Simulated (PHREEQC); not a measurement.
PHREEQC input (ion-association model, wateq4f.dat):

```
SOLUTION_MASTER_SPECIES
  Tma  Tma+  0  Tma  74.145  # tetramethylammonium, taken as a free cation
SOLUTION_SPECIES
  Tma+ = Tma+
    -log_k 0
    -gamma 4.0 0
SOLUTION 1
  temp 20
  units mol/kgw
  pH 7 charge
  K 0.0046
  Si 1.4e-06
  Cl 0.00058
  Tma 0.00058
END
```

Output (species under 1e-10 mol/kgw left out):

```
Initial solution 1.

-----------------------------Solution composition------------------------------

	Elements           Molality       Moles

	Cl                5.800e-04   5.800e-04
	K                 4.600e-03   4.600e-03
	Si                1.400e-06   1.400e-06
	Tma               5.800e-04   5.800e-04

----------------------------Description of solution----------------------------

                                       pH  =  11.797      Charge balance
                                       pe  =   4.000
                        Activity of water  =   1.000
                 Ionic strength (mol/kgw)  =   5.180e-03
                       Mass of water (kg)  =   1.000e+00
                 Total alkalinity (eq/kg)  =   4.600e-03
                       Temperature (°C)  =  20.00
                  Electrical balance (eq)  =   3.253e-19
 Percent error, 100*(Cat-|An|)/(Cat+|An|)  =   0.00
                               Iterations  =  10
                                  Total H  = 1.110170e+02
                                  Total O  = 5.551082e+01

----------------------------Distribution of species----------------------------

                                               Log       Log       Log    mole V
   Species          Molality    Activity  Molality  Activity     Gamma  cm³/mol

   OH-             4.599e-03   4.256e-03    -2.337    -2.371    -0.034     (0)
   H2O             5.551e+01   9.998e-01     1.744    -0.000     0.000     18.05
Cl            5.800e-04
   Cl-             5.800e-04   5.369e-04    -3.237    -3.270    -0.034     (0)
K             4.600e-03
   K+              4.600e-03   4.258e-03    -2.337    -2.371    -0.034     (0)
Si            1.400e-06
   H3SiO4-         1.333e-06   1.235e-06    -5.875    -5.908    -0.033     (0)
   H2SiO4-2        5.071e-08   3.766e-08    -7.295    -7.424    -0.129     (0)
   H4SiO4          1.597e-08   1.599e-08    -7.797    -7.796     0.001     (0)
Tma           5.800e-04
   Tma+            5.800e-04   5.372e-04    -3.237    -3.270    -0.033     (0)

------------------------------Saturation indices-------------------------------

  Phase               SI** log IAP   log K(293 K,   1 atm)

  Chalcedony       -4.19     -7.80   -3.61  SiO2
  Cristobalite     -4.14     -7.80   -3.66  SiO2
  H2(g)           -31.59    -34.72   -3.13  H2
  H2O(g)           -1.64     -0.00    1.64  H2O
  O2(g)           -21.72    -24.58   -2.85  O2
  Quartz           -3.74     -7.80   -4.06  SiO2
  Silicagel        -4.72     -7.80   -3.07  SiO2
  SiO2(a)          -5.04     -7.80   -2.75  SiO2

**For a gas, SI = log10(fugacity). Fugacity = pressure * phi / 1 atm.
  For ideal gases, phi = 1.
```

This is a speciation only: nothing precipitates in the calculation. Species that the database lacks are ignored. (CH3)4N+ isn't in the database: it is added as a free cation with an ion size of 4 Å. Rows of some solids may be left out of the saturation table. The pe isn't typed and stays at its default of 4, so the indices of metals, sulfur and redox gases mean little.
